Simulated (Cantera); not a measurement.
A closed system holds: 1 mol Ti(OiPr)4, 0.095 mol C3H8, 56 mol N2, equilibrated at 143 Torr.

Method: chemical equilibrium by Gibbs-energy minimisation in Cantera with the NASA 1993 tables (ideal gas, pure condensed phases). Candidate condensed phases: C, C6H6, C7H8, C8H18, H2O, Ti, TiC, TiN, TiO, TiO2, Ti2O3, Ti3O5, Ti4O7; 139 gas species. The feed counts by its element totals alone. TiC: taken at fixed stoichiometry. Rates play no part.

Q: At 1627 °C, list the 6 most abundant gas species with their mole fractions, and the condensed phases.

A: N2 0.751, H2 0.191, CO 0.0538, HCN 0.00369, H 0.000795, HNC 0.000173. Condensed: C(graphite) + TiC(s).
